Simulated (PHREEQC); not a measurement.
PHREEQC input (ion-association model, phreeqc.dat):

```
SOLUTION 1
  temp 20
  units mol/kgw
  pH 7 charge
  Cl 0.011
  S(6) 0.21
  Mn(2) 0.21
END
```

Output (species under 1e-08 mol/kgw left out):

```
Initial solution 1.

-----------------------------Solution composition------------------------------

	Elements           Molality       Moles

	Cl                1.100e-02   1.100e-02
	Mn(2)             2.100e-01   2.100e-01
	S(6)              2.100e-01   2.100e-01

----------------------------Description of solution----------------------------

                                       pH  =   2.564      Charge balance
                                       pe  =   4.000
    Specific Conductance (µS/cm,  20°C)  = 14775
                        Density (g/cm³)  =   1.02748
                               Volume (L)  =   1.00451
                        Activity of water  =   0.994
                 Ionic strength (mol/kgw)  =   4.451e-01
                       Mass of water (kg)  =   1.000e+00
                 Total alkalinity (eq/kg)  =  -1.100e-02
                       Temperature (°C)  =  20.00
                  Electrical balance (eq)  =  -2.923e-13
 Percent error, 100*(Cat-|An|)/(Cat+|An|)  =  -0.00
                               Iterations  =  15
                                  Total H  = 1.110234e+02
                                  Total O  = 5.634622e+01

----------------------------Distribution of species----------------------------

                                               Log       Log       Log    mole V
   Species          Molality    Activity  Molality  Activity     Gamma  cm³/mol

   H+              3.546e-03   2.729e-03    -2.450    -2.564    -0.114      0.00
   H2O             5.551e+01   9.943e-01     1.744    -0.002     0.000     18.05
Cl            1.100e-02
   Cl-             9.876e-03   6.516e-03    -2.005    -2.186    -0.181     18.47
   MnCl+           1.120e-03   7.730e-04    -2.951    -3.112    -0.161     -4.18
   MnCl2           1.985e-06   2.199e-06    -5.702    -5.658     0.045     92.48
Mn(2)         2.100e-01
   Mn+2            1.117e-01   2.912e-02    -0.952    -1.536    -0.584    -16.89
   MnSO4           9.719e-02   1.077e-01    -1.012    -0.968     0.045     24.92
   MnCl+           1.120e-03   7.730e-04    -2.951    -3.112    -0.161     -4.18
   MnCl2           1.985e-06   2.199e-06    -5.702    -5.658     0.045     92.48
S(6)          2.100e-01
   SO4-2           1.054e-01   2.291e-02    -0.977    -1.640    -0.663     16.09
   MnSO4           9.719e-02   1.077e-01    -1.012    -0.968     0.045     24.92
   HSO4-           7.454e-03   5.464e-03    -2.128    -2.262    -0.135     40.45

------------------------------Saturation indices-------------------------------

  Phase               SI** log IAP   log K(293 K,   1 atm)

  H2(g)           -13.17    -16.26   -3.09  H2
  H2O(g)           -1.64     -0.00    1.63  H2O
  Hausmannite     -38.39     23.89   62.29  Mn3O4
  Manganite       -15.19     10.15   25.34  MnOOH
  O2(g)           -58.66    -61.51   -2.85  O2
  Pyrochroite     -11.61      3.59   15.20  Mn(OH)2
  Pyrolusite      -25.48     16.71   42.19  MnO2:H2O

**For a gas, SI = log10(fugacity). Fugacity = pressure * phi / 1 atm.
  For ideal gases, phi = 1.
```

No solid was allowed to form. Complexes and solids missing from the database can't appear. Rows of some solids may be left out of the saturation table. The pe isn't typed and stays at its default of 4, so the indices of metals, sulfur and redox gases mean little.
